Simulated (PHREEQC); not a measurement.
PHREEQC input (ion-association model, phreeqc.dat):

```
SOLUTION 1
  temp 59
  units mmol/kgw
  pH 7 charge
  N(5) 1.1
  Cl 11.6
  Ca 2.4
  K 6.8
END
```

Output (species under 1e-10 mol/kgw left out):

```
Initial solution 1.

-----------------------------Solution composition------------------------------

	Elements           Molality       Moles

	Ca                2.400e-03   2.400e-03
	Cl                1.160e-02   1.160e-02
	K                 6.800e-03   6.800e-03
	N(5)              1.100e-03   1.100e-03

----------------------------Description of solution----------------------------

                                       pH  =   3.007      Charge balance
                                       pe  =   4.000
    Specific Conductance (µS/cm,  59°C)  = 3625
                        Density (g/cm³)  =   0.98427
                               Volume (L)  =   1.01684
                        Activity of water  =   1.000
                 Ionic strength (mol/kgw)  =   1.510e-02
                       Mass of water (kg)  =   1.000e+00
                 Total alkalinity (eq/kg)  =  -1.100e-03
                       Temperature (°C)  =  59.00
                  Electrical balance (eq)  =  -3.094e-12
 Percent error, 100*(Cat-|An|)/(Cat+|An|)  =  -0.00
                               Iterations  =   5
                                  Total H  = 1.110135e+02
                                  Total O  = 5.550952e+01

----------------------------Distribution of species----------------------------

                                               Log       Log       Log    mole V
   Species          Molality    Activity  Molality  Activity     Gamma  cm³/mol

   H+              1.100e-03   9.829e-04    -2.959    -3.007    -0.049      0.00
   OH-             1.064e-10   9.299e-11    -9.973   -10.032    -0.059     -3.80
   H2O             5.551e+01   9.996e-01     1.744    -0.000     0.000     18.31
Ca            2.400e-03
   Ca+2            2.400e-03   1.447e-03    -2.620    -2.839    -0.220    -17.98
Cl            1.160e-02
   Cl-             1.160e-02   1.015e-02    -1.936    -1.994    -0.058     18.20
K             6.800e-03
   K+              6.800e-03   5.946e-03    -2.167    -2.226    -0.058      9.81
N(5)          1.100e-03
   NO3-            1.100e-03   9.590e-04    -2.959    -3.018    -0.060     31.65

------------------------------Saturation indices-------------------------------

  Phase               SI** log IAP   log K(332 K,   1 atm)

  H2(g)           -14.16    -17.30   -3.14  H2
  H2O(g)           -0.73     -0.00    0.73  H2O
  O2(g)           -44.88    -47.94   -3.06  O2
  Sylvite          -5.27     -4.22    1.05  KCl

**For a gas, SI = log10(fugacity). Fugacity = pressure * phi / 1 atm.
  For ideal gases, phi = 1.
```

This is a speciation only: nothing precipitates in the calculation. Species that the database lacks are ignored. Away from 25 °C the constants follow the database's enthalpies or fits; those with neither stay at their 25 °C values. Rows of some solids may be left out of the saturation table. The pe isn't typed and stays at its default of 4, so the indices of metals, sulfur and redox gases mean little. Solids whose constants lack an enthalpy keep their 25 °C log K in the table.
